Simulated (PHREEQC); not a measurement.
Part of a PHREEQC output (ion-association model, wateq4f.dat) (species under 1e-09 mol/kgw left out):

```
Initial solution 1.

-----------------------------Solution composition------------------------------

	Elements           Molality       Moles

	F                 3.300e-02   3.300e-02
	N(5)              1.482e-01   1.482e-01
	Pb                7.300e-02   7.300e-02
	Zn                1.100e-03   1.100e-03

----------------------------Description of solution----------------------------

                                       pH  =   2.301      Charge balance
                                       pe  =   4.000
                        Activity of water  =   0.996
                 Ionic strength (mol/kgw)  =   1.753e-01
                       Mass of water (kg)  =   1.000e+00
                 Total alkalinity (eq/kg)  =  -3.300e-02
                       Temperature (°C)  =  25.00
                  Electrical balance (eq)  =   1.800e-14
 Percent error, 100*(Cat-|An|)/(Cat+|An|)  =   0.00
                               Iterations  =   9
                                  Total H  = 1.110454e+02
                                  Total O  = 5.595082e+01

----------------------------Distribution of species----------------------------

                                               Log       Log       Log    mole V
   Species          Molality    Activity  Molality  Activity     Gamma  cm³/mol

   H+              6.227e-03   4.999e-03    -2.206    -2.301    -0.095      0.00
   H2O             5.551e+01   9.960e-01     1.744    -0.002     0.000     18.07
F             3.300e-02
   HF              2.338e-02   2.435e-02    -1.631    -1.614     0.018     (0)
   F-              4.526e-03   3.247e-03    -2.344    -2.488    -0.144     (0)
   H2F2            1.484e-03   1.545e-03    -2.829    -2.811     0.018     (0)
   PbF+            1.141e-03   8.584e-04    -2.943    -3.066    -0.124     (0)
   HF2-            4.228e-04   3.034e-04    -3.374    -3.518    -0.144     (0)
   PbF2            5.467e-05   5.692e-05    -4.262    -4.245     0.018     (0)
   ZnF+            2.237e-05   1.683e-05    -4.650    -4.774    -0.124     (0)
   PbF3-           1.780e-06   1.339e-06    -5.750    -5.873    -0.124     (0)
   PbF4-2          6.503e-09   2.081e-09    -8.187    -8.682    -0.495     (0)
N(5)          1.482e-01
   NO3-            1.228e-01   8.673e-02    -0.911    -1.062    -0.151     (0)
   PbNO3+          2.535e-02   1.907e-02    -1.596    -1.720    -0.124     (0)
Pb            7.300e-02
   Pb+2            4.645e-02   1.486e-02    -1.333    -1.828    -0.495     (0)
   PbNO3+          2.535e-02   1.907e-02    -1.596    -1.720    -0.124     (0)
   PbF+            1.141e-03   8.584e-04    -2.943    -3.066    -0.124     (0)
   PbF2            5.467e-05   5.692e-05    -4.262    -4.245     0.018     (0)
   PbF3-           1.780e-06   1.339e-06    -5.750    -5.873    -0.124     (0)
   Pb2OH+3         2.495e-07   1.922e-08    -6.603    -7.716    -1.113     (0)
   PbOH+           7.678e-08   5.775e-08    -7.115    -7.238    -0.124     (0)
   PbF4-2          6.503e-09   2.081e-09    -8.187    -8.682    -0.495     (0)
Zn            1.100e-03
   Zn+2            1.078e-03   3.668e-04    -2.968    -3.436    -0.468     (0)
   ZnF+            2.237e-05   1.683e-05    -4.650    -4.774    -0.124     (0)

------------------------------Saturation indices-------------------------------

  Phase               SI** log IAP   log K(298 K,   1 atm)

  H2(g)           -12.60    -15.75   -3.15  H2
  H2O(g)           -1.51     -0.00    1.51  H2O
  Litharge         -9.95      2.77   12.72  PbO
  Massicot        -10.14      2.77   12.91  PbO
  Minium          -52.77     20.92   73.69  Pb3O4
  O2(g)           -57.99    -60.88   -2.89  O2
  Pb(OH)2          -5.38      2.77    8.15  Pb(OH)2
  Pb2O(OH)2       -20.66      5.54   26.20  PbO:Pb(OH)2
  Pb2O3           -42.89     18.15   61.04  Pb2O3
  PbF2              0.64     -6.80   -7.44  PbF2
  PbMetal         -14.10     -9.83    4.27  Pb
  PbO:0.3H2O      -10.21      2.77   12.98  PbO:0.33H2O
  Plattnerite     -33.93     15.37   49.30  PbO2
  Zincite(c)       -9.98      1.16   11.14  ZnO
  Zn(NO3)2:6H2O    -9.01     -5.57    3.44  Zn(NO3)2:6H2O
  Zn(OH)2-a       -11.29      1.16   12.45  Zn(OH)2
  Zn(OH)2-b       -10.59      1.16   11.75  Zn(OH)2
  Zn(OH)2-c       -11.04      1.16   12.20  Zn(OH)2
  Zn(OH)2-e       -10.34      1.16   11.50  Zn(OH)2
  Zn(OH)2-g       -10.55      1.16   11.71  Zn(OH)2
  ZnF2             -6.89     -8.41   -1.52  ZnF2
  ZnMetal         -37.19    -11.44   25.76  Zn
  ZnO(a)          -10.15      1.16   11.31  ZnO

**For a gas, SI = log10(fugacity). Fugacity = pressure * phi / 1 atm.
  For ideal gases, phi = 1.
```

**Question.** What share of the Pb does its main species hold, and what mean charge does dissolved Pb carry?

**Answer.** Pb+2 holds 64 % of the Pb; over all its species the charge per Pb is 1.64.

No solid was allowed to form. Examples of supersaturated solids here: PbF2. Others may be too. Complexes and solids missing from the database can't appear. wateq4f.dat counts part of the HF as a dimer, H2F2, which phreeqc.dat doesn't know; its constant is uncertain. Rows of some solids may be left out of the saturation table. The pe isn't typed and stays at its default of 4, so the indices of metals, sulfur and redox gases mean little.
